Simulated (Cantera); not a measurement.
Input: 1 mol CCl₄, 0.22 mol H₂, held at 3300 °C and 0.133 bar.

Cantera equilibrium calculation (NASA polynomials, part measured and part estimated; ideal gas, pure solids and liquids). Candidate condensed phases: C, C₆H₆, C₇H₈, C₈H₁₈; 91 gas species. The tables' values for CCl are old estimates; treat these amounts as uncertain. Kinetics and transport are ignored.

Base state: Cl 0.823, H 0.0661, C₃ 0.0529, HCl 0.0228, C 0.0190, C₂ 0.0116, C₂H 0.00150, H₂ 0.00121 (mole fractions); condensed: gas only.

Question: What changes in the equilibrium state with this change: temperature from 3300 °C to 3000 °C?

Answer: 
```csv
species,before,after
Cl,0.823,0.858
HCl,0.0228,0.0567
H,0.0661,0.0387
C,0.0190,0.00411
C₂,0.0116,0.00358
C₃,0.0529,0.0334
C₄H₂,2.26e-6,1.18e-5
C₂Cl₂,8.26e-6,3.96e-5
C₂HCl,5.83e-5,0.000216
C₂H₂ (acetylene),8.10e-5,0.000220
CH,4.91e-5,1.85e-5
"C(graphite), mol",0,0.464
```
